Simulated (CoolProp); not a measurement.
The fluid at 456.86 K and 0.346 MPa expands adiabatically to 0.0499 MPa with isentropic efficiency 0.9. The same conditions are run with several fluids, on thermodynamics alone (safety and materials aside).

Model: reference Helmholtz-energy equation of state of each fluid (normal hydrogen: Leachman 2009; diethyl ether: Thol 2014; isobutene: Lemmon 2005; cyclopropane: Polt 1992; oxygen: Schmidt 1985), in CoolProp. The equations of Platzer and Polt are older, rougher fits.

Problem. Rank normal hydrogen, diethyl ether, isobutene, cyclopropane, oxygen by work (kJ/kg), highest first.

Solution. normal hydrogen (2520), oxygen (160), cyclopropane (142), isobutene (109), diethyl ether (83.1)

```tsv
fluid	final temperature (K)	final density (kg/m³)
normal hydrogen	282.0	0.0429
diethyl ether	414.0	1.08
isobutene	402.8	0.840
cyclopropane	381.2	0.665
oxygen	285.3	0.673
```

Above 300 K oxygen's equation is extrapolated.
